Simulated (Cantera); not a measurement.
**Dilute partial oxidation**

An isothermal, constant-pressure homogeneous reactor starts with 1.94 % C₂H₄, 1.26 % O₂, 96.8 % N₂, equivalence ratio 4.6, at 1275 K and 1000000 Pa.

Detailed kinetics in Cantera: GRI-Mech 3.0 (53 species, 325 reactions). GRI-Mech 3.0 was tuned for natural gas; its chemistry of ethylene as a main component is partial and can be far from experiment. GRI-Mech 3.0 stops at C3 and has no aromatics, soot or wall deposition, so with more carbon than oxygen in the feed, carbon stays in small species such as C2H2 where larger ones or solid carbon would form.

```
t (s)      x C₂H₄      x O₂     x CH₂     x HO₂     x CO₂      x OH
--------  -------  --------  --------  --------  --------  --------
3.00e-6    0.0194    0.0126    <1e-12  1.66e-11    <1e-12    <1e-12
1.61e-5    0.0194    0.0126    <1e-12  5.25e-10    <1e-12  3.87e-12
8.66e-5    0.0194    0.0126    <1e-12   4.82e-7  2.83e-11   2.44e-9
0.000465  0.00946   0.00248   6.75e-8   7.59e-6  0.000391   5.44e-7
0.00250   0.00727  0.000423   9.39e-9   5.21e-7  0.000562   2.39e-8
0.0134    0.00596   4.38e-5   1.81e-9   2.23e-8  0.000615   2.19e-9
0.0721    0.00447   1.32e-6  1.34e-10  2.81e-10  0.000642  6.33e-10
0.387     0.00307  3.11e-10  2.61e-12    <1e-12  0.000700  4.07e-10
2.08      0.00267    <1e-12  2.40e-12    <1e-12  0.000941  3.42e-10
11.2      0.00225    <1e-12  1.96e-12    <1e-12   0.00174  2.25e-10
60.0      0.00173    <1e-12  1.41e-12    <1e-12   0.00306  1.29e-10
```
x: mole fraction; the columns are a selection and need not sum to one.

Equilibrium at this temperature and pressure: C₂H₄ 0.000187, O₂ <1e-12, CH₂ <1e-12, HO₂ <1e-12, CO₂ 2.50e-7, OH <1e-12 (gas phase only).
